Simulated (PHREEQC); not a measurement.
0.47 g of hydrous ferric oxide (600 m²/g; 0.2 weak and 0.005 strong sites per Fe, Dzombak-Morel constants, diffuse double layer) in 1 kg of water with 0.05 mol/kgw of an inert sodium salt and 9.3e-06 mol/kgw PbCl2, 0.00022 mol/kgw NaH2PO4 and 1.3e-06 mol/kgw NaF, at 25 °C; the pH is set by adding NaOH or the inert anion's acid. Oxygen alone is held at its pressure in air (log pO2 = -0.68). CO2 from the air is kept out. No solid was allowed to form.

Base run: PHREEQC, ion-association model, wateq4f.dat. Each further column changes one thing. The table gives F sorbed (%).

```
pH    base  no electrostatic term (-no_edl)  background salt from 0.05 to 0.005 mol/kgw  oxide from 0.47 to 2.3 g/kgw
----  ----  -------------------------------  ------------------------------------------  ----------------------------
4     79.4                              1.5                                        94.4                          97.7
5.5   47.0                              1.7                                        64.1                          91.7
6.5   14.0                              1.8                                        18.9                          69.8
8      0.9                              2.2                                         0.9                          11.5
9.5    0.1                              0.6                                         0.1                           0.8
10.5   0.0                              0.1                                         0.0                           0.2
12     0.0                              0.0                                         0.0                           0.0
```

H3PO4, which wateq4f.dat lacks, is added to it with the constant of phreeqc.dat. The database has no phosphate complexes of Pb. In at least one series the solution becomes supersaturated in solids that the run did not let form, among them Clpyromorphite.
